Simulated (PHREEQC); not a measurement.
H3PO4 is added in steps, without added water, to 1 kg of water holding 2.9 mmol/kgw Na2S, 0.62 mmol/kgw NaOH and 0.19 mmol/kgw NaAsO2, at 25 °C. No oxygen is let in. CO2 from the air is kept out. Solids allowed: Arsenolite, As2S3(am). Others were left out.

Base run: PHREEQC, ion-association model, wateq4f.dat. Each further column changes one thing. The table gives HS- (mol/kgw).

```csv
H3PO4 added (mol),base,temperature from 25 to 45 °C,diluted 5-fold with water,no solid may form
0,0.00273,0.00263,0.000568,0.00273
0.003,0.00170,0.00181,5.32e-8,0.00170
0.006,0.000174,0.000218,2.28e-8,0.000174
0.009,2.94e-7,5.03e-7,1.57e-8,2.76e-7
0.012,1.42e-7,2.47e-7,1.25e-8,1.35e-7
0.015,9.81e-8,1.71e-7,1.05e-8,9.37e-8
0.018,7.68e-8,1.34e-7,9.22e-9,7.35e-8
0.021,6.41e-8,1.12e-7,8.28e-9,6.14e-8
0.024,5.55e-8,9.73e-8,7.56e-9,5.33e-8
```

The polysulfide entries of wateq4f.dat were taken out for this run. H3PO4, which wateq4f.dat lacks, is added to it with the constant of phreeqc.dat. At this temperature some constants are extrapolated from 25 °C, and those without enthalpy data are left unchanged. In at least one series the solution becomes supersaturated in solids that the run did not let form, among them As2S3(am).
